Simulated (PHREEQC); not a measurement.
Part of a PHREEQC output (ion-association model, wateq4f.dat) (species under 1e-09 mol/kgw left out):

```
Initial solution 1.

-----------------------------Solution composition------------------------------

	Elements           Molality       Moles

	Mn(2)             3.500e-02   3.500e-02
	S(6)              3.780e-02   3.780e-02

----------------------------Description of solution----------------------------

                                       pH  =   2.590      Charge balance
                                       pe  =   4.000
                        Activity of water  =   0.999
                 Ionic strength (mol/kgw)  =   9.276e-02
                       Mass of water (kg)  =   1.000e+00
                 Total alkalinity (eq/kg)  =  -5.600e-03
                       Temperature (°C)  =  20.00
                  Electrical balance (eq)  =  -7.563e-16
 Percent error, 100*(Cat-|An|)/(Cat+|An|)  =  -0.00
                               Iterations  =   9
                                  Total H  = 1.110180e+02
                                  Total O  = 5.565742e+01

----------------------------Distribution of species----------------------------

                                               Log       Log       Log    mole V
   Species          Molality    Activity  Molality  Activity     Gamma  cm³/mol

   H+              3.100e-03   2.571e-03    -2.509    -2.590    -0.081      0.00
   H2O             5.551e+01   9.989e-01     1.744    -0.000     0.000     18.05
Mn(2)         3.500e-02
   Mn+2            2.234e-02   9.198e-03    -1.651    -2.036    -0.385     (0)
   MnSO4           1.266e-02   1.293e-02    -1.898    -1.888     0.009     (0)
S(6)          3.780e-02
   SO4-2           2.264e-02   8.712e-03    -1.645    -2.060    -0.415     (0)
   MnSO4           1.266e-02   1.293e-02    -1.898    -1.888     0.009     (0)
   HSO4-           2.500e-03   1.957e-03    -2.602    -2.708    -0.106     (0)

------------------------------Saturation indices-------------------------------

  Phase               SI** log IAP   log K(293 K,   1 atm)

  Birnessite      -27.28     16.32   43.60  MnO2
  H2(g)           -13.18    -16.31   -3.13  H2
  H2O(g)           -1.64     -0.00    1.64  H2O
  Hausmannite     -39.68     22.61   62.29  Mn3O4
  Manganite       -15.61      9.73   25.34  MnOOH
  MnSO4            -6.96     -4.10    2.86  MnSO4
  Nsutite         -26.24     16.32   42.56  MnO2
  O2(g)           -58.55    -61.41   -2.85  O2
  Pyrochroite     -12.06      3.14   15.20  Mn(OH)2
  Pyrolusite      -25.87     16.32   42.19  MnO2

**For a gas, SI = log10(fugacity). Fugacity = pressure * phi / 1 atm.
  For ideal gases, phi = 1.
```

Question: What share of the S does its main species hold, and what mean charge does dissolved S carry?

Answer: SO4-2 holds 60 % of the S; over all its species the charge per S is -1.26.

This is a speciation only: nothing precipitates in the calculation. Rows of some solids may be left out of the saturation table. The pe isn't typed and stays at its default of 4, so the indices of metals, sulfur and redox gases mean little.
